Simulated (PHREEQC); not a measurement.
Model water analysis in mg/L, 25 °C, pH 6.87, pe 11.8:

| constituent | mg/L |
|---|---|
| Na | 0.0114 |
| K | 3.17e-05 |
| Ca | 0.026 |
| Mg | 0.00428 |
| Cl | 0.0205 |
| S(6) as SO4 | 0.013 |
| Alkalinity as HCO3 | 0.0363 |
| Si as SiO2 | 2.03e-05 |
| Br | 0.000456 |
| O(0) (dissolved oxygen) | 6.68e-06 |

Valence states are taken as typed.

Computed with PHREEQC (ion-association model, phreeqc.dat).

### Question
Give the saturation index SI = log(IAP/K) of Quartz (SiO2), Chalcedony (SiO2), before anything precipitates. Which could form?

### Answer
Quartz -5.49; Chalcedony -5.92. All of them are undersaturated.

A positive SI says that a solid can form, not how fast.
